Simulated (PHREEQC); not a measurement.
NaOH is added in steps, without added water, to 1 kg of water holding 0.064 mol HF, 0.12 mol CsF and 7.4e-06 mol H4SiO4, at 25 °C. Oxygen alone is held at its pressure in air (log pO2 = -0.68). The system is closed to CO2. Solids allowed: SiO2(a). Others were left out.

Base run: PHREEQC, ion-association model, wateq4f.dat. Each further column changes one thing. The table gives HF (mol/kgw).

```tsv
NaOH added (mol)	base	CsF left out	H4SiO4 replaced by Na2SiF6 at the same molality	diluted 2-fold with water	no solid may form
0	0.0392	___	0.0392	0.0236	0.0392
0.0072	0.0346	0.0422	0.0347	0.0183	0.0346
0.0144	0.0301	0.0378	0.0301	___	0.0301
0.0252	0.0234	0.0301	0.0234	0.00497	0.0234
0.0324	0.0189	0.0247	0.0189	___	0.0189
0.0396	0.0145	0.0192	0.0145	___	0.0145
0.0468	0.0101	0.0136	0.0102	8.94e-11	0.0101
0.0576	0.00371	0.00505	0.00373	5.14e-11	0.00371
0.0648	3.26e-9	1.16e-9	3.39e-9	4.00e-11	3.26e-9
0.072	3.22e-10	___	3.24e-10	___	3.22e-10
```

Question: Fill in the missing entries.

Answer: 
- 0, CsF left out: 0.0456
- 0.0144, diluted 2-fold with water: 0.0129
- 0.0324, diluted 2-fold with water: 3.36e-9
- 0.0396, diluted 2-fold with water: 1.75e-10
- 0.072, CsF left out: 1.15e-10
- 0.072, diluted 2-fold with water: 3.26e-11

SiF6-2 is the database's only silicon fluoride. wateq4f.dat counts part of the HF as a dimer, H2F2, which phreeqc.dat doesn't know; its constant is uncertain.
